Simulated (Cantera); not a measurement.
A closed system holds: 1 mol Si3N4, a varied amount of CO2, 1.3 mol H2, held at 0.120 Pa.

These are equilibrium values from Cantera (NASA tables, ideal gas, pure condensed phases), not measurements of a reactor. Candidate condensed phases: C, C6H6, C7H8, C8H18, H2O, Si, SiC, SiO2, Si2N2O, Si3N4; 151 gas species. Mutual solubility and eutectic melting of coexisting phases are not modelled. The tables hold silica as quartz up to 1696 K and as liquid above; real silica turns to tridymite and cristobalite and melts near 1996 K. The numbers say what is thermodynamically allowed, not how fast it happens.

Stable condensed phases, one row left out:

```
T in °C \ n(CO2) in mol
         0.068   0.1  0.16  0.24  0.36  0.54  0.82   1.2   1.9   2.8
   1577      A     A     A     A     A     A     A     A     A     A
   1477      A     A     B     B     B     A     A     A     A     A
   1277      C     C     C     C     C     C     C     B     B     B
   1177      C     C     C     C     C     C     C     B     B     B
   1077      D     D     D     D     D     D     E     E     B     B
    977      F     F     G     G     G     G     E     E     H     H
    877      G     G     G     G     G     G     E     E     H     H
    777      G     G     G     G     G     G     I     I     H     H
```

A: gas only; B: SiC; C: Si + SiC; D: Si + SiC + Si2N2O; E: SiC + Si2N2O; F: Si + SiC + Si2N2O + Si3N4; G: SiC + Si2N2O + Si3N4; H: SiO2 + Si2N2O; I: C + Si2N2O.

**Question.** Give the row for 1377 °C.

**Answer.** 0.068: Si + SiC; 0.1: Si + SiC; 0.16: Si + SiC; 0.24: Si + SiC; 0.36: Si + SiC; 0.54: Si + SiC; 0.82: SiC; 1.2: SiC; 1.9: SiC; 2.8: gas only.
